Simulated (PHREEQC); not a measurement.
Part of a PHREEQC output (ion-association model, phreeqc.dat) (species under 1e-09 mol/kgw left out):

```
Initial solution 1.

-----------------------------Solution composition------------------------------

	Elements           Molality       Moles

	F                 9.200e-06   9.200e-06
	Li                3.609e-03   3.609e-03
	N(-3)             1.280e-02   1.280e-02
	S(6)              8.200e-03   8.200e-03

----------------------------Description of solution----------------------------

                                       pH  =   5.090      Charge balance
                                       pe  =   4.000
    Specific Conductance (µS/cm,  90°C)  = 5355
                        Density (g/cm³)  =   0.96599
                               Volume (L)  =   1.03629
                        Activity of water  =   1.000
                 Ionic strength (mol/kgw)  =   2.324e-02
                       Mass of water (kg)  =   1.000e+00
                 Total alkalinity (eq/kg)  =   5.692e-15
                       Temperature (°C)  =  90.00
                  Electrical balance (eq)  =  -9.464e-14
 Percent error, 100*(Cat-|An|)/(Cat+|An|)  =  -0.00
                               Iterations  =   7
                                  Total H  = 1.110636e+02
                                  Total O  = 5.553902e+01

----------------------------Distribution of species----------------------------

                                               Log       Log       Log    mole V
   Species          Molality    Activity  Molality  Activity     Gamma  cm³/mol

   H+              9.357e-06   8.134e-06    -5.029    -5.090    -0.061      0.00
   OH-             5.757e-08   4.838e-08    -7.240    -7.315    -0.075     -4.97
   H2O             5.551e+01   9.996e-01     1.744    -0.000     0.000     18.66
F             9.200e-06
   F-              8.868e-06   7.453e-06    -5.052    -5.128    -0.075     -3.08
   HF              3.317e-07   3.335e-07    -6.479    -6.477     0.002     14.03
Li            3.609e-03
   Li+             3.548e-03   3.034e-03    -2.450    -2.518    -0.068     -2.63
   LiSO4-          6.088e-05   5.172e-05    -4.216    -4.286    -0.071     (0)
N(-3)         1.280e-02
   NH4+            1.217e-02   1.014e-02    -1.915    -1.994    -0.079     17.77
   NH4SO4-         6.042e-04   5.103e-04    -3.219    -3.292    -0.073     47.80
   NH3             2.966e-05   2.981e-05    -4.528    -4.526     0.002     23.97
S(6)          8.200e-03
   SO4-2           7.515e-03   3.905e-03    -2.124    -2.408    -0.284     14.87
   NH4SO4-         6.042e-04   5.103e-04    -3.219    -3.292    -0.073     47.80
   LiSO4-          6.088e-05   5.172e-05    -4.216    -4.286    -0.071     (0)
   HSO4-           2.002e-05   1.691e-05    -4.698    -4.772    -0.073     41.26

------------------------------Saturation indices-------------------------------

  Phase               SI** log IAP   log K(363 K,   1 atm)

  H2(g)           -18.44    -21.56   -3.12  H2
  H2O(g)           -0.16     -0.00    0.16  H2O
  NH3(g)           -5.25     -4.53    0.73  NH3
  O2(g)           -28.92    -32.04   -3.11  O2

**For a gas, SI = log10(fugacity). Fugacity = pressure * phi / 1 atm.
  For ideal gases, phi = 1.
```

Task: What share of the S does its main species hold, and what mean charge does dissolved S carry?

Result: SO4-2 holds 92 % of the S; over all its species the charge per S is -1.92.

Precipitation was switched off in this run. Constants without temperature data keep their 25 °C values here. Rows of some solids may be left out of the saturation table. The pe isn't typed and stays at its default of 4, so the indices of metals, sulfur and redox gases mean little. The printed conductance leaves out ions that have no diffusion coefficient in the database. Solids whose constants lack an enthalpy keep their 25 °C log K in the table.
